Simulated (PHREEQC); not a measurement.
NaOH is added in steps, without added water, to 1 kg of water holding 0.0044 mol HF, 5.2e-05 mol (CH3)4NF and 0.001 mol (NH4)2SiF6, at 75 °C. O2 is buffered at 0.21 atm. No CO2 enters from the air. The run lets Chalcedony precipitate or redissolve, and no other solid.

Base run: PHREEQC, ion-association model, phreeqc.dat. Each further column changes one thing. The table gives H3SiO4- (mol/kgw).

| NaOH added (mol) | base | 0.00014 mol/kgw KCl added | (CH3)4NF replaced by NaHF2 at the same molality | temperature from 75 to 85 °C | no solid may form |
|---|---|---|---|---|---|
| 0 | 4.40e-10 | 4.40e-10 | 4.34e-10 | 8.02e-10 | 4.40e-10 |
| 0.001625 | 8.80e-10 | 8.81e-10 | 8.66e-10 | 1.55e-9 | 8.80e-10 |
| 0.00325 | 1.93e-9 | 1.93e-9 | 1.90e-9 | 3.12e-9 | 1.93e-9 |
| 0.004875 | 4.41e-9 | 4.41e-9 | 4.33e-9 | 6.48e-9 | 4.41e-9 |
| 0.0065 | 1.01e-8 | 1.01e-8 | 9.86e-9 | 1.52e-8 | … |
| 0.008125 | 7.36e-8 | 7.36e-8 | 6.21e-8 | … | 8.36e-8 |
| 0.00975 | 8.35e-5 | 8.36e-5 | 7.66e-5 | … | 8.63e-5 |
| 0.01137 | 0.000564 | 0.000564 | 0.000548 | 0.000515 | 0.000564 |
| 0.013 | 0.000818 | 0.000818 | 0.000814 | 0.000780 | 0.000818 |

Problem. What belongs in the gaps?

Solution. 
- 0.0065, no solid may form: 1.09e-8
- 0.008125, temperature from 75 to 85 °C: 1.21e-7
- 0.00975, temperature from 75 to 85 °C: 6.70e-5

(CH3)4N+ isn't in the database: it is added as a free cation with an ion size of 4 Å. At this temperature some constants are extrapolated from 25 °C, and those without enthalpy data are left unchanged. SiF6-2 is the database's only silicon fluoride. In at least one series the solution becomes supersaturated in solids that the run did not let form, among them Chalcedony. Solids allowed in the column '0.00014 mol/kgw KCl added': Chalcedony, Halite, Sylvite.
